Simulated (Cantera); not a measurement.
Input (Python, Cantera) and output of one run.

```python
import numpy as np
import cantera as ct

gas_names = [...]  # 148 gases of nasa_gas.yaml made of Al, C, H, N, O
cond_names = """
    AL(cr) AL(L) ALN(s) AL2O3(a) AL2O3(L) C(gr) C6H6(L) C7H8(L) C8H18(L),n-octa H2O(s) H2O(L)
""".split()


# ... load() reads the species with a 1 bar reference pressure and builds the phases ...
atoms = {
    'Al(CH3)3': {'AL': 1, 'C': 3, 'H': 9},
    'N2O': {'N': 2, 'O': 1},
    'H2': {'H': 2},
}
top_T = {'ALN(s)': 2750, 'C(gr)': 4500}  # K; cautious upper limits of use, not melting points


# ... equilibrate(T, P, feed) seeds the gas with the atoms and calls Mixture.equilibrate('TP', solver="vcs", rtol=1e-11, max_steps=5000) ...
results = []
P = 100000  # Pa
for T in [623, 823, 1023, 1223, 1423, 1623, 1823, 2023, 2223]:
    for m in [0.66, 1.1, 1.9, 3.2, 5.4, 9, 15, 26]:
        feed = {'Al(CH3)3': 1, 'N2O': m, 'H2': 2.5}  # mol
        mix = equilibrate(T, P, feed)
        results.append((T, P, feed, dict(zip(mix.species_names, mix.species_moles))))

for T, P, feed, n in results:
    print(f"{T:7g} {feed['N2O']:10.4g}  " + (" + ".join(c for c in cond_names if n.get(c, 0) > 1e-12) or "gas only"))
```

Result:

```
    623       0.66  ALN(s) + AL2O3(a)
    623        1.1  ALN(s) + AL2O3(a)
    623        1.9  AL2O3(a)
    623        3.2  AL2O3(a) + C(gr)
    623        5.4  AL2O3(a) + C(gr)
    623          9  AL2O3(a)
    623         15  AL2O3(a)
    623         26  AL2O3(a)
    823       0.66  ALN(s) + AL2O3(a) + C(gr)
    823        1.1  ALN(s) + AL2O3(a) + C(gr)
    823        1.9  AL2O3(a) + C(gr)
    823        3.2  AL2O3(a) + C(gr)
    823        5.4  AL2O3(a) + C(gr)
    823          9  AL2O3(a)
    823         15  AL2O3(a)
    823         26  AL2O3(a)
   1023       0.66  ALN(s) + AL2O3(a) + C(gr)
   1023        1.1  ALN(s) + AL2O3(a) + C(gr)
   1023        1.9  AL2O3(a) + C(gr)
   1023        3.2  AL2O3(a) + C(gr)
   1023        5.4  AL2O3(a)
   1023          9  AL2O3(a)
   1023         15  AL2O3(a)
   1023         26  AL2O3(a)
   1223       0.66  ALN(s) + AL2O3(a) + C(gr)
   1223        1.1  ALN(s) + AL2O3(a) + C(gr)
   1223        1.9  AL2O3(a) + C(gr)
   1223        3.2  AL2O3(a) + C(gr)
   1223        5.4  AL2O3(a)
   1223          9  AL2O3(a)
   1223         15  AL2O3(a)
   1223         26  AL2O3(a)
   1423       0.66  ALN(s) + AL2O3(a) + C(gr)
   1423        1.1  ALN(s) + AL2O3(a) + C(gr)
   1423        1.9  AL2O3(a) + C(gr)
   1423        3.2  AL2O3(a) + C(gr)
   1423        5.4  AL2O3(a)
   1423          9  AL2O3(a)
   1423         15  AL2O3(a)
   1423         26  AL2O3(a)
   1623       0.66  ALN(s) + AL2O3(a) + C(gr)
   1623        1.1  ALN(s) + AL2O3(a) + C(gr)
   1623        1.9  AL2O3(a) + C(gr)
   1623        3.2  AL2O3(a) + C(gr)
   1623        5.4  AL2O3(a)
   1623          9  AL2O3(a)
   1623         15  AL2O3(a)
   1623         26  AL2O3(a)
   1823       0.66  ALN(s) + C(gr)
   1823        1.1  ALN(s) + C(gr)
   1823        1.9  ALN(s) + AL2O3(a) + C(gr)
   1823        3.2  ALN(s) + AL2O3(a) + C(gr)
   1823        5.4  AL2O3(a)
   1823          9  AL2O3(a)
   1823         15  AL2O3(a)
   1823         26  AL2O3(a)
   2023       0.66  ALN(s) + C(gr)
   2023        1.1  ALN(s) + C(gr)
   2023        1.9  ALN(s) + C(gr)
   2023        3.2  ALN(s) + AL2O3(a)
   2023        5.4  AL2O3(a)
   2023          9  AL2O3(a)
   2023         15  AL2O3(a)
   2023         26  AL2O3(a)
   2223       0.66  ALN(s) + C(gr)
   2223        1.1  ALN(s) + C(gr)
   2223        1.9  ALN(s) + C(gr)
   2223        3.2  ALN(s) + AL2O3(a)
   2223        5.4  AL2O3(a)
   2223          9  AL2O3(a)
   2223         15  AL2O3(a)
   2223         26  AL2O3(a)
```

Method: chemical equilibrium by Gibbs-energy minimisation in Cantera with the NASA 1993 tables (ideal gas, pure condensed phases). The feed counts by its element totals alone. Mutual solubility and eutectic melting of coexisting phases are not modelled. Condensed phases not in the tables: aluminium oxynitride.
